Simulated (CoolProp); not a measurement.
The fluid at 368.52 K and 0.532 MPa is throttled through a valve to 0.105 MPa with no heat exchange. The same conditions are run with several fluids, on thermodynamics alone (safety and materials aside).

Values from CoolProp's reference Helmholtz-energy equation of state of each fluid (R1224YDZ: Akasaka 2023; CHF3 (R23): Penoncello 2003; sulfur hexafluoride: Guder 2009; n-butane: Bücker 2006; R114: Platzer 1990). The equations of Platzer and Polt are older, rougher fits.

| fluid | temperature change (K) | final density (kg/m³) |
|---|---|---|
| R1224YDZ | -7.1 | 5.30 |
| CHF3 (R23) | -3.0 | 2.43 |
| sulfur hexafluoride | -2.3 | 5.07 |
| n-butane | -5.8 | 2.06 |
| R114 | -5.4 | 6.05 |
